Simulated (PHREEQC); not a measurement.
NaOH is added in steps, without added water, to 1 kg of water holding 0.014 mol/kgw HF, 0.0015 mol/kgw (CH3)4NF and 0.0042 mol/kgw (NH4)2SiF6, at 20 °C. O2 is buffered at 0.21 atm. The system is closed to CO2. Solids allowed: Chalcedony. Others were left out.

Base run: PHREEQC, ion-association model, wateq4f.dat. Each further column changes one thing. The table gives H3SiO4- (mol/kgw).

```tsv
NaOH added (mol)	base	diluted 5-fold with water	temperature from 20 to 85 °C	0.0018 mol/kgw NaCl added	no solid may form
0	0	5.37e-12	2.27e-10	0	0
0.0049	0	6.84e-10	6.44e-10	0	0
0.0098	1.04e-13	0.000795	3.53e-9	1.03e-13	1.04e-13
0.01225	5.98e-12	0.000802	8.43e-9	5.95e-12	5.98e-12
0.01715	1.93e-9	0.000776	2.11e-8	1.93e-9	9.50e-9
0.02205	3.41e-9	0.000745	3.64e-8	3.41e-9	4.92e-8
0.02695	5.98e-9	0.000715	6.70e-8	5.98e-9	1.53e-7
0.03185	1.53e-5	0.000687	7.85e-6	1.54e-5	0.000202
0.03675	0.000227	0.000659	0.000120	0.000228	0.00143
0.0392	0.000811	0.000646	0.000535	0.000814	0.00227
0.0441	0.00395	0.000622	0.00326	0.00395	0.00395
0.049	0.00394	0.000598	0.00378	0.00394	0.00394
```

(CH3)4N+ isn't in the database: it is added as a free cation with an ion size of 4 Å. SiF6-2 is the database's only silicon fluoride. Away from 25 °C the constants follow the database's enthalpies or fits; those with neither stay at their 25 °C values. In at least one series the solution becomes supersaturated in solids that the run did not let form, among them Chalcedony. Solids allowed in the column '0.0018 mol/kgw NaCl added': Chalcedony, Halite.
